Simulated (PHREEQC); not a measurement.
0.019 g of hydrous ferric oxide (600 m²/g; 0.2 weak and 0.005 strong sites per Fe, Dzombak-Morel constants, diffuse double layer) in 1 kg of water with 0.001 mol/kgw of an inert sodium salt and 0.00054 mmol/kgw NaF and 0.017 mmol/kgw CuCl2, at 25 °C; the pH is set by adding NaOH or the inert anion's acid. O2 is buffered at 0.21 atm. CO2 from the air is kept out. Nothing may precipitate in this run.

Model: ion-association model, wateq4f.dat, run in PHREEQC.

| pH | F sorbed (%) | Cu sorbed (%) | surface charge σ (C/m²) | surface potential ψ (mV) |
|---|---|---|---|---|
| 3 | 81.1 | 0.0 | 0.251 | 233 |
| 3.5 | 85.0 | 0.0 | 0.173 | 225 |
| 4 | 80.6 | 0.2 | 0.117 | 209 |
| 4.5 | 68.9 | 1.0 | 0.079 | 190 |
| 5 | 50.6 | 4.7 | 0.052 | 170 |
| 5.5 | 31.1 | 14.2 | 0.035 | 149 |
| 6 | 17.7 | 37.6 | 0.026 | 134 |
| 6.5 | 9.3 | 64.7 | 0.020 | 123 |
| 7 | 3.9 | 79.0 | 0.014 | 105 |
| 7.5 | 1.4 | 81.6 | 0.008 | 80 |
| 8 | 0.5 | 81.3 | 0.004 | 51 |
| 8.5 | 0.1 | 80.9 | 0.002 | 23 |
| 9 | 0.0 | 80.5 | 0.000 | -7 |

Along this series the solution becomes supersaturated in solids that the run did not let form, among them Tenorite. Complexes and solids missing from the database can't appear. The database's constant for dissolved Cu(OH)2 is higher than later reviews accept. The oxide is taken as insoluble; below pH 4 it would dissolve.
